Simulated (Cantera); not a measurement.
Predominance diagram of Ba at 1300 K against the partial pressures of O2 and H2O (log10, bar). Source: NASA polynomial tables (part measured, part estimated), evaluated in Cantera. Candidates: Ba(l), BaO(s), Ba(OH)2(l). Only these pure phases compete in this equilibrium. Not in the tables: the peroxide.

Problem. Which phase is stable at these pairs, and which metal-bearing vapour leads over it? (-25.6, -13.1); (-18.6, -9.8); (-1.8, -6.5); (-25.6, -18); (-7.4, -16.4); (-1.8, -13.1); (-6, -4.9)

Solution. 
```json
[
 {"log p(O2)": "-25.6", "log p(H2O)": "-13.1", "phase": "BaO(s)", "chief vapour": "Ba", "log p (bar)": "-6.5"},
 {"log p(O2)": "-18.6", "log p(H2O)": "-9.8", "phase": "BaO(s)", "chief vapour": "Ba", "log p (bar)": "-10.0"},
 {"log p(O2)": "-1.8", "log p(H2O)": "-6.5", "phase": "BaO(s)", "chief vapour": "Ba(OH)2", "log p (bar)": "-10.3"},
 {"log p(O2)": "-25.6", "log p(H2O)": "-18", "phase": "BaO(s)", "chief vapour": "Ba", "log p (bar)": "-6.5"},
 {"log p(O2)": "-7.4", "log p(H2O)": "-16.4", "phase": "BaO(s)", "chief vapour": "Ba", "log p (bar)": "-15.6"},
 {"log p(O2)": "-1.8", "log p(H2O)": "-13.1", "phase": "BaO(s)", "chief vapour": "Ba(OH)2", "log p (bar)": "-16.9"},
 {"log p(O2)": "-6", "log p(H2O)": "-4.9", "phase": "BaO(s)", "chief vapour": "Ba(OH)2", "log p (bar)": "-8.7"}
]
```
